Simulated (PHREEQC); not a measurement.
Solution (25 °C): 0.0006 mol H2S, 0.0017 mol H3AsO3 and 0.0075 mol (NH4)2HPO4 per kg of water. Closed to the air; pH follows from the charge balance.

Computed with PHREEQC (ion-association model, wateq4f.dat).

```
Quantity                  Result
----------------  --------------
pH                          7.88
ionic strength    0.0210 mol/kgw
total alkalinity     7.50 meq/kg
```

```csv
species,molality,activity,log γ
NH4+,0.0145,0.0126,-0.061
HPO4-2,0.00657,0.00379,-0.239
H3AsO3,0.00132,0.00133,0.002
H2PO4-,0.000925,0.000808,-0.059
NH3,0.000541,0.000541,0.000
AsS(OH)(HS)-,0.000298,0.000259,-0.060
```

Precipitation was switched off in this run. Saturation is exceeded, for instance for Orpiment (slow to form); the values hold only as long as no solid forms. H3PO4, which wateq4f.dat lacks, is added to it with the constant of phreeqc.dat. The polysulfide entries of wateq4f.dat were taken out for this run.
